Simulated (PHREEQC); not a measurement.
PHREEQC input (ion-association model, phreeqc.dat):

```
SOLUTION 1
  temp 25
  units mmol/kgw
  pH 7 charge
  F 21.11
  N(-3) 1.8
  Si 0.085
END
```

Output (species under 1e-10 mol/kgw left out):

```
Initial solution 1.

-----------------------------Solution composition------------------------------

	Elements           Molality       Moles

	F                 2.111e-02   2.111e-02
	N(-3)             1.800e-03   1.800e-03
	Si                8.500e-05   8.500e-05

----------------------------Description of solution----------------------------

                                       pH  =   2.571      Charge balance
                                       pe  =   4.000
    Specific Conductance (µS/cm,  25°C)  = 1302
                        Density (g/cm³)  =   0.99726
                               Volume (L)  =   1.00320
                        Activity of water  =   1.000
                 Ionic strength (mol/kgw)  =   4.757e-03
                       Mass of water (kg)  =   1.000e+00
                 Total alkalinity (eq/kg)  =  -1.931e-02
                       Temperature (°C)  =  25.00
                  Electrical balance (eq)  =  -1.145e-14
 Percent error, 100*(Cat-|An|)/(Cat+|An|)  =  -0.00
                               Iterations  =  10
                                  Total H  = 1.110386e+02
                                  Total O  = 5.550622e+01

----------------------------Distribution of species----------------------------

                                               Log       Log       Log    mole V
   Species          Molality    Activity  Molality  Activity     Gamma  cm³/mol

   H+              2.872e-03   2.685e-03    -2.542    -2.571    -0.029      0.00
   H2O             5.551e+01   9.996e-01     1.744    -0.000     0.000     18.07
F             2.111e-02
   HF              1.584e-02   1.586e-02    -1.800    -1.800     0.000     12.50
   F-              4.244e-03   3.937e-03    -2.372    -2.405    -0.033     -1.28
   HF2-            2.580e-04   2.396e-04    -3.588    -3.621    -0.032     22.10
   SiF6-2          8.500e-05   6.354e-05    -4.071    -4.197    -0.126     42.71
N(-3)         1.800e-03
   NH4+            1.800e-03   1.667e-03    -2.745    -2.778    -0.033     18.00
   NH3             3.534e-10   3.538e-10    -9.452    -9.451     0.000     24.42
Si            8.500e-05
   SiF6-2          8.500e-05   6.354e-05    -4.071    -4.197    -0.126     42.71
   H4SiO4          2.160e-10   2.163e-10    -9.665    -9.665     0.000     52.08

------------------------------Saturation indices-------------------------------

  Phase               SI** log IAP   log K(298 K,   1 atm)

  Chalcedony       -6.11     -9.66   -3.55  SiO2
  H2(g)           -13.19    -16.29   -3.10  H2
  H2O(g)           -1.50     -0.00    1.50  H2O
  NH3(g)          -11.25     -9.45    1.80  NH3
  O2(g)           -56.90    -59.80   -2.89  O2
  Quartz           -5.68     -9.66   -3.98  SiO2
  SiO2(a)          -6.95     -9.66   -2.71  SiO2

**For a gas, SI = log10(fugacity). Fugacity = pressure * phi / 1 atm.
  For ideal gases, phi = 1.
```

Precipitation was switched off in this run. SiF6-2 is the database's only silicon fluoride. Rows of some solids may be left out of the saturation table. The pe isn't typed and stays at its default of 4, so the indices of metals, sulfur and redox gases mean little. The printed conductance leaves out ions that have no diffusion coefficient in the database.
